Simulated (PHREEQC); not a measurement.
Part of a PHREEQC output (ion-association model, phreeqc.dat) (species under 1e-09 mol/kgw left out):

```
Initial solution 1.

-----------------------------Solution composition------------------------------

	Elements           Molality       Moles

	Na                6.200e-05   6.200e-05
	S(6)              5.043e-02   5.043e-02
	Zn                4.500e-02   4.500e-02

----------------------------Description of solution----------------------------

                                       pH  =   2.315      Charge balance
                                       pe  =   4.000
    Specific Conductance (µS/cm,  25°C)  = 6211
                        Density (g/cm³)  =   1.00455
                               Volume (L)  =   1.00323
                        Activity of water  =   0.999
                 Ionic strength (mol/kgw)  =   1.057e-01
                       Mass of water (kg)  =   1.000e+00
                 Total alkalinity (eq/kg)  =  -1.080e-02
                       Temperature (°C)  =  25.00
                  Electrical balance (eq)  =  -4.688e-14
 Percent error, 100*(Cat-|An|)/(Cat+|An|)  =  -0.00
                               Iterations  =  15
                                  Total H  = 1.110232e+02
                                  Total O  = 5.570794e+01

----------------------------Distribution of species----------------------------

                                               Log       Log       Log    mole V
   Species          Molality    Activity  Molality  Activity     Gamma  cm³/mol

   H+              5.885e-03   4.844e-03    -2.230    -2.315    -0.085      0.00
   H2O             5.551e+01   9.987e-01     1.744    -0.001     0.000     18.07
Na            6.200e-05
   Na+             5.958e-05   4.659e-05    -4.225    -4.332    -0.107     -1.08
   NaSO4-          2.416e-06   1.896e-06    -5.617    -5.722    -0.105     16.40
S(6)          5.043e-02
   SO4-2           2.219e-02   8.120e-03    -1.654    -2.090    -0.437     15.62
   ZnSO4           1.704e-02   1.746e-02    -1.769    -1.758     0.011     21.71
   HSO4-           4.915e-03   3.824e-03    -2.309    -2.417    -0.109     40.54
   Zn(SO4)2-2      3.143e-03   1.152e-03    -2.503    -2.939    -0.436    -11.25
   NaSO4-          2.416e-06   1.896e-06    -5.617    -5.722    -0.105     16.40
Zn            4.500e-02
   Zn+2            2.482e-02   9.170e-03    -1.605    -2.038    -0.432    -24.67
   ZnSO4           1.704e-02   1.746e-02    -1.769    -1.758     0.011     21.71
   Zn(SO4)2-2      3.143e-03   1.152e-03    -2.503    -2.939    -0.436    -11.25
   ZnOH+           2.664e-09   2.073e-09    -8.574    -8.683    -0.109     (0)

------------------------------Saturation indices-------------------------------

  Phase               SI** log IAP   log K(298 K,   1 atm)

  H2(g)           -12.68    -15.78   -3.10  H2
  H2O(g)           -1.50     -0.00    1.50  H2O
  O2(g)           -57.93    -60.82   -2.89  O2
  Zn(OH)2(e)       -8.91      2.59   11.50  Zn(OH)2

**For a gas, SI = log10(fugacity). Fugacity = pressure * phi / 1 atm.
  For ideal gases, phi = 1.
```

Question: What share of the Zn does its main species hold, and what mean charge does dissolved Zn carry?

Answer: Zn+2 holds 55 % of the Zn; over all its species the charge per Zn is 0.96.

No solid was allowed to form. Rows of some solids may be left out of the saturation table. The pe isn't typed and stays at its default of 4, so the indices of metals, sulfur and redox gases mean little. The printed conductance leaves out ions that have no diffusion coefficient in the database.
